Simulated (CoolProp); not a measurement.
A single-stage vapour-compression cycle with the fluid: evaporating at 229.15 K (dew point), condensing at 257.15 K (bubble point), superheat 5 K, subcooling 8 K, compressor efficiency 0.8, no pressure losses. The same conditions are run with several fluids, on thermodynamics alone (safety and materials aside).

Values from CoolProp's reference Helmholtz-energy equation of state of each fluid (n-perfluorobutane: Gao 2022; dimethyl ether: Wu 2011; R134a: Tillner-Roth 1994; R1234yf: Lemmon 2022; hydrogen chloride: Thol 2018; n-butane: Bücker 2006).

| fluid | cooling COP | pressure ratio | discharge temperature (K) | refrigerating effect (kJ/kg) | volumetric capacity (kJ/m³) |
|---|---|---|---|---|---|
| n-perfluorobutane | 6.10 | [?] | 257.1 | 93.2 | [?] |
| dimethyl ether | 6.17 | 3.62 | 290.6 | 449 | 437 |
| R134a | 6.20 | [?] | 280.6 | 207 | 457 |
| R1234yf | 6.21 | 3.47 | 270.8 | 168 | 515 |
| hydrogen chloride | 5.72 | 2.51 | 316.0 | 362 | 4960 |
| n-butane | 6.27 | 4.01 | 275.8 | 385 | 156 |

Question: What belongs in the gaps?

Answer: 
- n-perfluorobutane, pressure ratio: 4.39
- n-perfluorobutane, volumetric capacity (kJ/m³): 146
- R134a, pressure ratio: 3.81

The compression ends wet for: n-perfluorobutane.
